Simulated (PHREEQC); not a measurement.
## Buffer (model solution)

A solution holds 0.0015 mol/kgw HF, 0.021 mol/kgw Na2HPO4 and 0.06 mol/kgw KCl, at 25 °C. Closed to the air; pH follows from the charge balance.

The numbers come from PHREEQC with the ion-association model, phreeqc.dat.

Question: Give the saturation index SI = log(IAP/K) of Halite (NaCl), Sylvite (KCl), before anything precipitates. Which could form?

Answer: Halite -4.41; Sylvite -3.60. All of them are undersaturated. (pH 7.95.)

A positive SI says that a solid can form, not how fast.
